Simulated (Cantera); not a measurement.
Mixture: CH3OH : O2 : N2 = 1 : 1.36 : 5.13 (molar parts), at 1.00 bar, adiabatic and at constant volume. Ignition delay is the time to a rise of 400 K.

Model: GRI-Mech 3.0 (53 species, 325 reactions), integrated in Cantera. GRI-Mech 3.0 was tuned for natural gas; its chemistry of methanol as a main component is partial and can be far from experiment.

Question: At T0 = 1100 K, what is the delay, and which 7 reactions control it most (d ln τ / d ln k, from doubling and halving each rate constant)?

Answer: The delay is 56.0 ms.
```
reaction                          d ln τ / d ln k   faster rate
--------------------------------  ---------------  ------------
2 OH (+M) <=> H2O2 (+M)                     -0.32   shortens it
CH2O + HO2 <=> H2O2 + HCO                   -0.23   shortens it
CH3 + OH (+M) <=> CH3OH (+M)                -0.18   shortens it
CH2(S) + H2O (+M) <=> CH3OH (+M)            -0.14   shortens it
CH2O + O2 <=> HCO + HO2                     -0.08   shortens it
CH3OH + H <=> CH2OH + H2                     0.06  lengthens it
H + O2 <=> O + OH                           -0.06   shortens it
```
